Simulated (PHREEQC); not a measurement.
# Acid mine or pickling water: an equilibrium model

A made-up water analysis in mmol/kgw, 20 °C, pH 2.34, pe 10.9: Na 177; K 17.2; Ca 17.5; Mg 19.5; Cl 55.2; S(6) 125; Al 0.429; Ba 0.06; N(5) 1.73.

Cl is adjusted to close the charge balance.
Valence states are taken as typed.

Model: ion-association model, phreeqc.dat, run in PHREEQC.

This is a speciation only: nothing precipitates in the calculation.

### Question
Estimate the ionic strength, activity of water.

### Answer
ionic strength 0.316 mol/kgw; activity of water 0.994.

### Question
In which forms is Ba present?

### Answer
BaSO4 69 %, Ba+2 31 % of the Ba.

Examples of supersaturated solids here: Barite, Gypsum. Others may be too. Complexes and solids missing from the database can't appear.
